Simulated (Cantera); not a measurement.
A closed system holds: 1 mol SiC, 0.026 mol CO2, 1.1 mol N2, at 1525 K and 1 atm.

These are equilibrium values from Cantera (NASA tables, ideal gas, pure condensed phases), not measurements of a reactor. Candidate condensed phases: C, Si, SiC, SiO2, Si2N2O, Si3N4; 34 gas species. Mutual solubility and eutectic melting of coexisting phases are not modelled. Equilibrium is a limit: real reactors are often held back by kinetics, nucleation or transport.

Base state: N2 1.000, CO 0.000135 (mole fractions); condensed: C(graphite) + Si2N2O(s) + Si3N4(s).

What changes in the equilibrium state with this change: CO2 from 0.026 to 2.3 mol?


```
species                before     after
-------------------  --------  --------
CO                   0.000135     0.702
N2                      1.000     0.297
CO2                     <1e-9  0.000267
C(graphite), mol         1.03     0.701
Si2N2O(s), mol         0.0519         0
Si3N4(s), mol           0.299         0
SiO2(β-quartz), mol         0     1.000
```
The tables hold silica as quartz up to 1696 K and as liquid above; real silica turns to tridymite and cristobalite and melts near 1996 K.
